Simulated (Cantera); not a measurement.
Input (Python, Cantera) and output of one run.

```python
import numpy as np
import cantera as ct

gas_names = """
    CL CL2 N N2 Ti TiCL TiCL2 TiCL3 TiCL4
""".split()
cond_names = """
    Ti(a) Ti(b) Ti(L) TiCL2(s) TiCL3(s) TiCL4(L) TiN(s) TiN(L)
""".split()


def load(file, names, dense=False):
    # The tables refer to 1 bar. Condensed volumes are neglected.
    table = {s.name: s for s in ct.Species.list_from_file(file)}
    out = []
    for n in names:
        d = dict(table[n].input_data)
        d["thermo"] = dict(d["thermo"], **{"reference-pressure": 1e5})
        if dense:
            d["equation-of-state"] = {"model": "constant-volume", "density": "1e6 g/cm^3"}
        out.append(ct.Species.from_dict(d))
    return out


gas = ct.Solution(thermo="ideal-gas", species=load("nasa_gas.yaml", gas_names))
cond = {s.name: ct.Solution(thermo="fixed-stoichiometry", species=[s], name=s.name)
        for s in load("nasa_condensed.yaml", cond_names, dense=True)}
atoms = {
    'TiN': {'Ti': 1, 'N': 1},
    'Cl2': {'CL': 2},
    'N2': {'N': 2},
}
top_T = {'TiCL2(s)': 1300, 'TiCL3(s)': 1000}  # K; cautious upper limits of use, not melting points


def equilibrate(T, P, feed):
    n = {}
    for name, mol in feed.items():
        for a, k in atoms[name].items():
            n[a] = n.get(a, 0.0) + k * mol
    gas.TPX = T, P, n
    mass = sum(n.values()) * gas.mean_molecular_weight
    gas.equilibrate("TP")
    valid = [c for c in cond.values() if c.min_temp <= T <= top_T.get(c.name, c.max_temp)]
    mix = ct.Mixture([(gas, mass / gas.mean_molecular_weight)] + [(c, 0.0) for c in valid])
    mix.T, mix.P = T, P
    mix.equilibrate("TP", solver="vcs", rtol=1e-11, max_steps=5000)
    return mix


results = []
feed = {'TiN': 1, 'Cl2': 6.2, 'N2': 29}  # mol
T = 2075  # K
P = 100000  # Pa
mix = equilibrate(T, P, feed)
results.append((T, P, feed, dict(zip(mix.species_names, mix.species_moles))))
print(gas.report(threshold=0.0001))
for i in range(1, mix.n_phases):
    print(f"{mix.phase(i).name:16s} {mix.phase_moles(i):12.5e} mol")
```

Output:

```
       temperature   2075 K
          pressure   1e+05 Pa
           density   0.20114 kg/m^3
  mean mol. weight   34.702 kg/kmol
   phase of matter   gas

                          1 kg             1 kmol
                     ---------------   ---------------
          enthalpy        1.7109e+06        5.9373e+07  J
   internal energy        1.2138e+06        4.2121e+07  J
           entropy            7515.6        2.6081e+05  J/K
    Gibbs function       -1.3884e+07        -4.818e+08  J
 heat capacity c_p            1026.4             35619  J/K
 heat capacity c_v            786.82             27304  J/K

                      mass frac. Y      mole frac. X     chem. pot. / RT
                     ---------------   ---------------   ---------------
                CL           0.16905           0.16549           -17.552
               CL2          0.059117          0.028935           -35.104
                N2             0.629           0.77916           -27.315
             TiCL3         0.0066326         0.0014925            -86.54
             TiCL4            0.1362          0.024919           -104.09
     [   +4 minor]        3.3317e-06        9.7548e-07

Ti(L)             0.00000e+00 mol
TiCL4(L)          0.00000e+00 mol
TiN(s)            0.00000e+00 mol
```

Cantera equilibrium calculation (NASA polynomials, part measured and part estimated; ideal gas, pure solids and liquids).
